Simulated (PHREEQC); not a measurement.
Part of a PHREEQC output (ion-association model, phreeqc.dat) (species under 1e-09 mol/kgw left out):

```
Initial solution 1.

-----------------------------Solution composition------------------------------

	Elements           Molality       Moles

	C(4)              8.300e-04   8.300e-04
	Cl                6.800e-05   6.800e-05
	K                 6.800e-05   6.800e-05
	Na                8.300e-04   8.300e-04

----------------------------Description of solution----------------------------

                                       pH  =   8.261      Charge balance
                                       pe  =   4.000
    Specific Conductance (µS/cm,  25°C)  = 87
                        Density (g/cm³)  =   0.99710
                               Volume (L)  =   1.00299
                        Activity of water  =   1.000
                 Ionic strength (mol/kgw)  =   9.052e-04
                       Mass of water (kg)  =   1.000e+00
                 Total alkalinity (eq/kg)  =   8.300e-04
                       Total CO2 (mol/kg)  =   8.300e-04
                       Temperature (°C)  =  25.00
                  Electrical balance (eq)  =   9.666e-18
 Percent error, 100*(Cat-|An|)/(Cat+|An|)  =   0.00
                               Iterations  =   6
                                  Total H  = 1.110132e+02
                                  Total O  = 5.550870e+01

----------------------------Distribution of species----------------------------

                                               Log       Log       Log    mole V
   Species          Molality    Activity  Molality  Activity     Gamma  cm³/mol

   OH-             1.909e-06   1.845e-06    -5.719    -5.734    -0.015     -4.11
   H+              5.667e-09   5.486e-09    -8.247    -8.261    -0.014      0.00
   H2O             5.551e+01   1.000e+00     1.744    -0.000     0.000     18.07
C(4)          8.300e-04
   HCO3-           8.122e-04   7.854e-04    -3.090    -3.105    -0.015     24.68
   CO2             9.685e-06   9.687e-06    -5.014    -5.014     0.000     34.43
   CO3-2           7.678e-06   6.714e-06    -5.115    -5.173    -0.058     -5.28
   NaHCO3          3.541e-07   3.542e-07    -6.451    -6.451     0.000      1.80
   NaCO3-          1.037e-07   1.003e-07    -6.984    -6.999    -0.015     -1.03
Cl            6.800e-05
   Cl-             6.800e-05   6.572e-05    -4.167    -4.182    -0.015     18.07
K             6.800e-05
   K+              6.800e-05   6.572e-05    -4.167    -4.182    -0.015      9.01
Na            8.300e-04
   Na+             8.295e-04   8.020e-04    -3.081    -3.096    -0.015     -1.48
   NaHCO3          3.541e-07   3.542e-07    -6.451    -6.451     0.000      1.80
   NaCO3-          1.037e-07   1.003e-07    -6.984    -6.999    -0.015     -1.03

------------------------------Saturation indices-------------------------------

  Phase               SI** log IAP   log K(298 K,   1 atm)

  CO2(g)           -3.55     -5.01   -1.47  CO2
  H2(g)           -24.57    -27.67   -3.10  H2
  H2O(g)           -1.50     -0.00    1.50  H2O
  Halite           -8.85     -7.28    1.57  NaCl
  O2(g)           -34.14    -37.04   -2.89  O2
  Sylvite          -9.26     -8.36    0.90  KCl

**For a gas, SI = log10(fugacity). Fugacity = pressure * phi / 1 atm.
  For ideal gases, phi = 1.
```

Problem. What share of the C does its main species hold, and what mean charge does dissolved C carry?

Solution. HCO3- holds 98 % of the C; over all its species the charge per C is -1.00.

This is a speciation only: nothing precipitates in the calculation. Complexes and solids missing from the database can't appear. Rows of some solids may be left out of the saturation table. The pe isn't typed and stays at its default of 4, so the indices of metals, sulfur and redox gases mean little.
